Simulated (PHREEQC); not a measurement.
0.083 g of hydrous ferric oxide (600 m²/g; 0.2 weak and 0.005 strong sites per Fe, Dzombak-Morel constants, diffuse double layer) in 1 kg of water with 0.001 mol/kgw of an inert sodium salt and 0.19 mmol/kgw NaAsO2, at 25 °C; the pH is set by adding NaOH or the inert anion's acid. No oxygen is let in. The system is closed to CO2. Nothing may precipitate in this run.

Computed with PHREEQC (ion-association model, wateq4f.dat).

```tsv
pH	As sorbed (%)	surface charge σ (C/m²)	surface potential ψ (mV)
3	62.5	0.127	196
3.5	71.3	0.087	187
4.5	79.4	0.044	157
5	81.4	0.031	140
5.5	82.6	0.021	121
6.5	83.8	0.009	79
7	83.9	0.005	56
7.5	83.9	0.003	31
8.5	82.6	-0.002	-20
9	79.8	-0.004	-47
```

The oxide is taken as insoluble; below pH 4 it would dissolve.
